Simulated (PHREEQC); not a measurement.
PHREEQC input (Pitzer model, pitzer.dat):

```
SOLUTION 1
  temp 90
  units mol/kgw
  pH 7 charge
  Cl 0.486
  Fe 0.015
  Mg 0.018
END
```

Output:

```
Initial solution 1.

-----------------------------Solution composition------------------------------

	Elements           Molality       Moles

	Cl                4.860e-01   4.860e-01
	Fe                1.500e-02   1.500e-02
	Mg                1.800e-02   1.800e-02

----------------------------Description of solution----------------------------

                                       pH  =   0.503      Charge balance
                                       pe  =   4.000
    Specific Conductance (µS/cm,  90°C)  = 356516
                        Density (g/cm³)  =   0.97599
                               Volume (L)  =   1.04399
                        Activity of water  =   0.984
                 Ionic strength (mol/kgw)  =   5.190e-01
                       Mass of water (kg)  =   1.000e+00
                 Total alkalinity (eq/kg)  =  -4.200e-01
                       Temperature (°C)  =  90.00
                  Electrical balance (eq)  =  -1.817e-11
 Percent error, 100*(Cat-|An|)/(Cat+|An|)  =  -0.00
                               Iterations  =  14
                         Gamma iterations  =   3
                      Osmotic coefficient  =   0.93269
                         Density of water  =   0.96531
                                  Total H  = 1.114324e+02
                                  Total O  = 5.550622e+01

----------------------------Distribution of species----------------------------

                                                    MacInnes  MacInnes
                                MacInnes       Log       Log       Log    mole V
   Species          Molality    Activity  Molality  Activity     Gamma  cm³/mol

   H+              4.200e-01   3.140e-01    -0.377    -0.503    -0.126      0.00
   OH-             2.824e-12   1.234e-12   -11.549   -11.909    -0.359     -3.40
   H2O             5.551e+01   9.843e-01     1.744    -0.007     0.000     18.66
Cl            4.860e-01
   Cl-             4.860e-01   3.032e-01    -0.313    -0.518    -0.205     17.97
Fe            1.500e-02
   Fe+2            1.500e-02   2.737e-03    -1.824    -2.563    -0.739    -18.39
Mg            1.800e-02
   Mg+2            1.800e-02   4.312e-03    -1.745    -2.365    -0.621    -22.57
   MgOH+           2.235e-12   2.212e-12   -11.651   -11.655    -0.004     (0)

------------------------------Saturation indices-------------------------------

  Phase               SI** log IAP   log K(363 K,   1 atm)

  Bischofite       -7.24     -3.44    3.80  MgCl2:6H2O
  Brucite         -15.94    -26.18  -10.24  Mg(OH)2
  H2O(g)           -0.17     -0.01    0.16  H2O
  MgCl2_2H2O      -13.53     -3.42   10.11  MgCl2:2H2O
  MgCl2_4H2O       -9.10     -3.43    5.67  MgCl2:4H2O

**For a gas, SI = log10(fugacity). Fugacity = pressure * phi / 1 atm.
  For ideal gases, phi = 1.
```

This is a speciation only: nothing precipitates in the calculation. Away from 25 °C the constants follow the database's enthalpies or fits; those with neither stay at their 25 °C values. Rows of some solids may be left out of the saturation table. The pe isn't typed and stays at its default of 4, so the indices of metals, sulfur and redox gases mean little. Solids whose constants lack an enthalpy keep their 25 °C log K in the table.
